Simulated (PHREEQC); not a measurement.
PHREEQC input (ion-association model, phreeqc.dat):

```
SOLUTION 1
  temp 40
  units mol/kgw
  pH 7 charge
  S(6) 0.2441
  Cu(2) 0.004
  Na 0.0002
END
```

Output:

```
Initial solution 1.

-----------------------------Solution composition------------------------------

	Elements           Molality       Moles

	Cu(2)             4.000e-03   4.000e-03
	Na                2.000e-04   2.000e-04
	S(6)              2.441e-01   2.441e-01

----------------------------Description of solution----------------------------

                                       pH  =   0.693      Charge balance
                                       pe  =   4.000
    Specific Conductance (µS/cm,  40°C)  = 108025
                        Density (g/cm³)  =   1.00674
                               Volume (L)  =   1.01733
                        Activity of water  =   0.991
                 Ionic strength (mol/kgw)  =   2.928e-01
                       Mass of water (kg)  =   1.000e+00
                 Total alkalinity (eq/kg)  =  -4.800e-01
                       Temperature (°C)  =  40.00
                  Electrical balance (eq)  =   4.718e-16
 Percent error, 100*(Cat-|An|)/(Cat+|An|)  =   0.00
                               Iterations  =  11
                                  Total H  = 1.114924e+02
                                  Total O  = 5.648262e+01

----------------------------Distribution of species----------------------------

                                               Log       Log       Log    mole V
   Species          Molality    Activity  Molality  Activity     Gamma  cm³/mol

   H+              2.603e-01   2.027e-01    -0.584    -0.693    -0.109      0.00
   OH-             2.139e-13   1.432e-13   -12.670   -12.844    -0.174     -2.92
   H2O             5.551e+01   9.914e-01     1.744    -0.004     0.000     18.16
Cu(2)         4.000e-03
   Cu+2            2.978e-03   8.454e-04    -2.526    -3.073    -0.547    -25.74
   CuSO4           1.022e-03   1.093e-03    -2.991    -2.961     0.029     14.62
   CuOH+           6.048e-11   4.134e-11   -10.218   -10.384    -0.165     (0)
   Cu2(OH)2+2      1.100e-14   3.087e-15   -13.958   -14.510    -0.552     (0)
   Cu(OH)2         3.948e-16   4.224e-16   -15.404   -15.374     0.029     (0)
   Cu(OH)3-        1.710e-28   1.245e-28   -27.767   -27.905    -0.138     (0)
   Cu(OH)4-2       4.328e-40   1.214e-40   -39.364   -39.916    -0.552     (0)
H(0)          4.719e-13
   H2              2.359e-13   2.524e-13   -12.627   -12.598     0.029     28.59
Na            2.000e-04
   Na+             1.938e-04   1.405e-04    -3.713    -3.852    -0.140     -0.22
   NaSO4-          6.165e-06   4.423e-06    -5.210    -5.354    -0.144     18.00
   NaOH            1.880e-27   2.011e-27   -26.726   -26.697     0.029     (0)
O(0)          0.000e+00
   O2              0.000e+00   0.000e+00   -62.612   -62.583     0.029     31.40
S(6)          2.441e-01
   HSO4-           2.197e-01   1.599e-01    -0.658    -0.796    -0.138     41.52
   SO4-2           2.339e-02   5.739e-03    -1.631    -2.241    -0.610     17.99
   CuSO4           1.022e-03   1.093e-03    -2.991    -2.961     0.029     14.62
   NaSO4-          6.165e-06   4.423e-06    -5.210    -5.354    -0.144     18.00

------------------------------Saturation indices-------------------------------

  Phase               SI** log IAP   log K(313 K,   1 atm)

  H2(g)            -9.47    -12.60   -3.13  H2
  H2O(g)           -1.14     -0.00    1.14  H2O
  O2(g)           -59.60    -62.58   -2.98  O2

**For a gas, SI = log10(fugacity). Fugacity = pressure * phi / 1 atm.
  For ideal gases, phi = 1.
```

Precipitation was switched off in this run. Complexes and solids missing from the database can't appear. At this temperature some constants are extrapolated from 25 °C, and those without enthalpy data are left unchanged. Rows of some solids may be left out of the saturation table. The pe isn't typed and stays at its default of 4, so the indices of metals, sulfur and redox gases mean little. Solids whose constants lack an enthalpy keep their 25 °C log K in the table.
